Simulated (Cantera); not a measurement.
Cantera run, input and output.

```python
import numpy as np
import cantera as ct

gas = ct.Solution("gri30.yaml")


def delay(T, t_max=10):
    gas.TPX = T, 500000, {'CH3OH': 1, 'O2': 2.88, 'N2': 10.8, 'CO2': 0.9}
    reactor = ct.IdealGasConstPressureReactor(gas, clone=False)
    net = ct.ReactorNet([reactor])
    net.rtol, net.atol = 1e-8, 1e-16
    while net.time < t_max:
        t_old, T_old = net.time, reactor.T
        net.step()
        if reactor.T > T + 400:  # ignition: a rise of 400 K
            return t_old + (T + 400 - T_old) / (reactor.T - T_old) * (net.time - t_old)
    return np.nan


taus = []
for T in [1298, 1373, 1448, 1523, 1598]:
    taus.append(delay(T))
    print(f"T0 = {T:6g} K   tau = {taus[-1]:.4e} s")

# d ln(tau) / d ln(k), from doubling and halving each rate constant
T, sens = 1298, []
for i in range(gas.n_reactions):
    gas.set_multiplier(2.0, i)
    up = delay(T)
    gas.set_multiplier(0.5, i)
    down = delay(T)
    gas.set_multiplier(1.0, i)
    sens.append((np.log(up / down) / np.log(4.0), gas.reaction(i).equation))
sens.sort(key=lambda x: -abs(x[0]))
print(f"sensitivities at {T} K")
for s, eq in sens[:10]:
    print(f"{s:8.3f}  {eq}")
```

It prints:

```
T0 =   1298 K   tau = 6.6150e-04 s
T0 =   1373 K   tau = 2.5672e-04 s
T0 =   1448 K   tau = 1.1442e-04 s
T0 =   1523 K   tau = 5.7296e-05 s
T0 =   1598 K   tau = 3.1494e-05 s
sensitivities at 1298 K
  -0.277  2 OH (+M) <=> H2O2 (+M)
  -0.224  CH2O + HO2 <=> H2O2 + HCO
  -0.175  CH3 + OH (+M) <=> CH3OH (+M)
  -0.172  H + O2 <=> O + OH
  -0.145  CH2(S) + H2O (+M) <=> CH3OH (+M)
   0.124  CH3OH + H <=> CH2OH + H2
  -0.111  CH3OH + OH <=> CH3O + H2O
  -0.072  2 HO2 <=> H2O2 + O2
  -0.067  CH2O + H (+M) <=> CH3O (+M)
   0.066  CH3O + O2 <=> CH2O + HO2
```

Detailed kinetics in Cantera: GRI-Mech 3.0 (53 species, 325 reactions). GRI-Mech 3.0 was tuned for natural gas; its chemistry of methanol as a main component is partial and can be far from experiment.
